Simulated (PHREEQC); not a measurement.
0.01 mol of SiO2(a) (SiO2) is brought to equilibrium with 1 kg of water holding 1 mmol/kgw NaCl, at 25 °C, the pH being set by adding NaOH or HCl. Oxygen alone is held at its pressure in air (log pO2 = -0.68). CO2 from the air is kept out. Names ending in (a), (am) or -a are amorphous solids. Solids allowed: SiO2(a). Others were left out.

Base run: PHREEQC, ion-association model, wateq4f.dat. Each further column changes one thing. The table gives H3SiO4- (mol/kgw).

```csv
pH,base,temperature from 25 to 55 °C,temperature from 25 to 10 °C
5,2.97e-8,1.19e-7,1.23e-8
6.31,6.06e-7,2.42e-6,2.52e-7
7.19,4.60e-6,1.84e-5,1.91e-6
8.5,9.40e-5,0.000377,3.91e-5
9.81,0.00196,0.00714,0.000806
10.69,0.00886,0.00930,0.00638
12,0.00901,0.00573,0.00959
```

 Away from 25 °C the constants follow the database's enthalpies or fits; those with neither stay at their 25 °C values.
